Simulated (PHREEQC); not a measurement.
0.048 mol of Pyrite (FeS2) reacts with 1 kg of water holding 0.00014 mol CaCl2 at 25 °C by the database's rate law, with log area 1.5 (m² per mol), exponents 0.67, 0.5 (O2) and -0.11 (H+). Oxygen is held at 0.21 atm. No CO2 enters from the air. No other solid was allowed to form.

Base run: PHREEQC, ion-association model, phreeqc.dat. Each further column changes one thing. The table gives pH.

```tsv
time (s)	base	surface area ten times larger
2000	5.39	___
5020	5.03	4.16
7960	4.86	3.99
20000	4.50	3.67
50200	4.16	3.37
79600	3.99	3.24
200000	3.67	3.00
502000	3.37	___
796000	3.24	___
2000000	3.00	___
```

Task: Some entries are withheld; supply them.

Result: 
- 2000, surface area ten times larger: 4.51
- 502000, surface area ten times larger: 2.75
- 796000, surface area ten times larger: 2.63
- 2000000, surface area ten times larger: 2.36

In at least one series the solution becomes supersaturated in solids that the run did not let form, among them Fe(OH)3(a).
